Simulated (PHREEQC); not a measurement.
Predominance of As at 40 °C: total As 2e-06 mol/kgw, in an inert sodium salt; pH is set by adding NaOH or an inert acid, and the ionic strength runs from 0.0010 to 0.45 mol/kgw over the map. No CO2 enters from the air. The second axis is pe, inside the stability field of water, with full redox equilibrium. The run lets Arsenolite, As_native precipitate or redissolve, and no other solid.  Each point names the form that holds most of the As.

All values are PHREEQC results (ion-association model, wateq4f.dat), not measurements.

Q: At pe = 6.5, how does the predominant form change with pH (grid from 1 to 12, step 1)?

A: H3AsO3 (aq) at pH 1 to 2; H2AsO4- at pH 3 to 7; HAsO4-2 at pH 8 to 11; AsO4-3 at pH 12.

Phases and species missing from the database can't appear, and slow reactions may keep a real system off this map. Constants without temperature data keep their 25 °C values here.
